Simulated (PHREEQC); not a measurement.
PHREEQC input (Pitzer model, pitzer.dat):

```
SOLUTION 1
  temp 25
  units mol/kgw
  pH 7 charge
  Cl 2.88
  Li 2.3
  S(6) 0.035
  K 0.07
  Mg 0.29
END
```

Output:

```
Initial solution 1.

-----------------------------Solution composition------------------------------

	Elements           Molality       Moles

	Cl                2.880e+00   2.880e+00
	K                 7.000e-02   7.000e-02
	Li                2.300e+00   2.300e+00
	Mg                2.900e-01   2.900e-01
	S(6)              3.500e-02   3.500e-02

----------------------------Description of solution----------------------------

                                       pH  =   6.097      Charge balance
                                       pe  =   4.000
    Specific Conductance (µS/cm,  25°C)  = 146443
                        Density (g/cm³)  =   1.07186
                               Volume (L)  =   1.05538
                        Activity of water  =   0.881
                 Ionic strength (mol/kgw)  =   3.275e+00
                       Mass of water (kg)  =   1.000e+00
                 Total alkalinity (eq/kg)  =   5.973e-17
                       Temperature (°C)  =  25.00
                  Electrical balance (eq)  =   1.632e-14
 Percent error, 100*(Cat-|An|)/(Cat+|An|)  =   0.00
                               Iterations  =  11
                         Gamma iterations  =   5
                      Osmotic coefficient  =   1.25911
                         Density of water  =   0.99704
                                  Total H  = 1.110124e+02
                                  Total O  = 5.564622e+01

----------------------------Distribution of species----------------------------

                                                    MacInnes  MacInnes
                                MacInnes       Log       Log       Log    mole V
   Species          Molality    Activity  Molality  Activity     Gamma  cm³/mol

   H+              3.175e-07   7.999e-07    -6.498    -6.097     0.401      0.00
   OH-             7.596e-08   1.115e-08    -7.119    -7.953    -0.833      1.14
   H2O             5.551e+01   8.812e-01     1.744    -0.055     0.000     18.07
Cl            2.880e+00
   Cl-             2.880e+00   1.645e+00     0.459     0.216    -0.243     19.61
K             7.000e-02
   K+              7.000e-02   7.309e-02    -1.155    -1.136     0.019     10.92
Li            2.300e+00
   Li+             2.300e+00   4.938e+00     0.362     0.694     0.332     -0.06
Mg            2.900e-01
   Mg+2            2.900e-01   3.398e-01    -0.538    -0.469     0.069    -18.99
   MgOH+           4.136e-07   5.811e-07    -6.383    -6.236     0.148     (0)
S(6)          3.500e-02
   SO4-2           3.500e-02   5.399e-04    -1.456    -3.268    -1.812     23.22
   HSO4-           1.721e-07   4.114e-08    -6.764    -7.386    -0.622     41.67

------------------------------Saturation indices-------------------------------

  Phase               SI** log IAP   log K(298 K,   1 atm)

  Arcanite         -3.66     -5.54   -1.88  K2SO4
  Bischofite       -4.96     -0.37    4.59  MgCl2:6H2O
  Brucite          -5.49    -16.37  -10.88  Mg(OH)2
  Carnallite       -5.71     -1.29    4.42  KMgCl3:6H2O
  Epsomite         -2.27     -4.12   -1.85  MgSO4:7H2O
  H2O(g)           -1.56     -0.05    1.50  H2O
  Hexahydrite      -2.50     -4.07   -1.57  MgSO4:6H2O
  Kainite          -4.63     -4.82   -0.19  KMgClSO4:3H2O
  Kieserite        -3.52     -3.79   -0.27  MgSO4:H2O
  Leonhardite      -3.07     -3.96   -0.89  MgSO4:4H2O
  Leonite          -5.52     -9.50   -3.98  K2Mg(SO4)2:4H2O
  MgCl2_2H2O      -14.70     -0.15   14.56  MgCl2:2H2O
  MgCl2_4H2O       -7.23     -0.26    6.98  MgCl2:4H2O
  Misenite        -57.74    -68.54  -10.81  K8H6(SO4)7
  Pentahydrite     -2.73     -4.01   -1.28  MgSO4:5H2O
  Schoenite        -5.28     -9.61   -4.33  K2Mg(SO4)2:6H2O
  Sylvite          -1.82     -0.92    0.90  KCl

**For a gas, SI = log10(fugacity). Fugacity = pressure * phi / 1 atm.
  For ideal gases, phi = 1.
```

This is a speciation only: nothing precipitates in the calculation. Rows of some solids may be left out of the saturation table. The pe isn't typed and stays at its default of 4, so the indices of metals, sulfur and redox gases mean little.
